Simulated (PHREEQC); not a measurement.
Predominance of Fe at 25 °C: total Fe 8e-06 mol/kgw, in an inert sodium salt; pH is set by adding NaOH or an inert acid, and the ionic strength runs from 0.10 to 0.52 mol/kgw over the map. No CO2 enters from the air. The second axis is log10 of total P in mol/kgw; Fe is present as Fe(3), under 0.21 atm of O2. The run lets Hematite, Strengite precipitate or redissolve, and no other solid.  Each point names the form that holds most of the Fe.

Equilibrium calculation in PHREEQC: ion-association model, wateq4f.dat.

```
log total P | pH from 2 to 12 in steps of 0.62
  -1.2 | b c c a a a a a a a a a a a a a a
  -1.7 | b c a a a a a a a a a a a a a a a
  -2.2 | b a a a a a a a a a a a a a a a a
  -2.7 | b a a a a a a a a a a a a a a a a
  -3.2 | a a a a a a a a a a a a a a a a a
  -3.7 | a a a a a a a a a a a a a a a a a
  -4.2 | a a a a a a a a a a a a a a a a a
  -4.7 | a a a a a a a a a a a a a a a a a
  -5.2 | a a a a a a a a a a a a a a a a a
  -5.7 | a a a a a a a a a a a a a a a a a
  -6.2 | a a a a a a a a a a a a a a a a a
  -6.7 | a a a a a a a a a a a a a a a a a
  -7.2 | a a a a a a a a a a a a a a a a a
```

Key: a = Hematite (solid), b = FeH2PO4+2, c = Strengite (solid).

Phases and species missing from the database can't appear, and slow reactions may keep a real system off this map. H3PO4, which wateq4f.dat lacks, is added to it with the constant of phreeqc.dat.
